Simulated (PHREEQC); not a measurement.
PHREEQC input (Pitzer model, pitzer.dat):

```
SOLUTION 1
  temp 25
  units mol/kgw
  pH 7 charge
  Cl 5.68
  Fe 0.39
  Si 0.00045
END
```

Output:

```
Initial solution 1.

-----------------------------Solution composition------------------------------

	Elements           Molality       Moles

	Cl                5.680e+00   5.680e+00
	Fe                3.900e-01   3.900e-01
	Si                4.500e-04   4.500e-04

----------------------------Description of solution----------------------------

                                       pH  =  -1.798      Charge balance
                                       pe  =   4.000
    Specific Conductance (µS/cm,  25°C)  = 701028
                        Density (g/cm³)  =   1.10606
                               Volume (L)  =   1.11037
                        Activity of water  =   0.703
                 Ionic strength (mol/kgw)  =   6.070e+00
                       Mass of water (kg)  =   1.000e+00
                 Total alkalinity (eq/kg)  =  -4.900e+00
                       Temperature (°C)  =  25.00
                  Electrical balance (eq)  =   8.459e-10
 Percent error, 100*(Cat-|An|)/(Cat+|An|)  =   0.00
                               Iterations  =  20
                         Gamma iterations  =   7
                      Osmotic coefficient  =   1.78048
                         Density of water  =   0.99704
                                  Total H  = 1.159142e+02
                                  Total O  = 5.550802e+01

----------------------------Distribution of species----------------------------

                                                    MacInnes  MacInnes
                                MacInnes       Log       Log       Log    mole V
   Species          Molality    Activity  Molality  Activity     Gamma  cm³/mol

   H+              4.900e+00   6.282e+01     0.690     1.798     1.108      0.00
   OH-             3.354e-15   1.133e-16   -14.474   -15.946    -1.471      4.80
   H2O             5.551e+01   7.034e-01     1.744    -0.153     0.000     18.07
Cl            5.680e+00
   Cl-             5.680e+00   3.488e+00     0.754     0.543    -0.212     20.10
Fe            3.900e-01
   Fe+2            3.900e-01   4.538e+00    -0.409     0.657     1.066    -17.48
Si            4.500e-04
   H4SiO4          4.500e-04   4.500e-04    -3.347    -3.347     0.000     52.08
   H3SiO4-         1.772e-14   1.056e-15   -13.752   -14.976    -1.225     30.27
   H2SiO4-2        8.005e-27   1.144e-30   -26.097   -29.942    -3.845     (0)

------------------------------Saturation indices-------------------------------

  Phase               SI** log IAP   log K(298 K,   1 atm)

  Chalcedony        0.51     -3.04   -3.55  SiO2
  H2O(g)           -1.66     -0.15    1.50  H2O
  Quartz            0.94     -3.04   -3.98  SiO2
  SiO2(a)          -0.38     -3.04   -2.66  SiO2

**For a gas, SI = log10(fugacity). Fugacity = pressure * phi / 1 atm.
  For ideal gases, phi = 1.
```

This is a speciation only: nothing precipitates in the calculation. In brines, pH and single-ion activities rest on the MacInnes convention. Rows of some solids may be left out of the saturation table. The pe isn't typed and stays at its default of 4, so the indices of metals, sulfur and redox gases mean little.
